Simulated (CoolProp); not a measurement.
Saturation properties of CF3OCH3 (HFE-143m) (Tc = 104.8 °C, pc = 3.645 MPa, ω = 0.289).

The numbers come from the reference Helmholtz-energy equation of state, Akasaka 2012 in CoolProp.

```csv
T (°C),p (MPa),liquid density (kg/m³),vapour density (kg/m³),liquid cp (kJ/(kg K))
-20.45,0.1160,1228,(withheld),1.350
-12.05,0.1635,1205,(withheld),1.367
-3.55,(withheld),1180,11.01,1.387
4.85,0.3039,1156,(withheld),1.409
13.35,0.4023,(withheld),19.27,1.434
21.85,(withheld),1102,25.00,1.463
30.25,0.6677,1074,31.97,1.496
38.75,0.8425,1044,40.64,1.536
47.25,1.049,1011,51.31,1.585
```

### Question
Fill in the missing entries.

### Answer

- -20.45, vapour density (kg/m³): 5.839
- -12.05, vapour density (kg/m³): 8.088
- -3.55, p (MPa): 0.2258
- 4.85, vapour density (kg/m³): 14.65
- 13.35, liquid density (kg/m³): 1129
- 21.85, p (MPa): 0.5232

It boils at -23.6 °C under 1 atm.
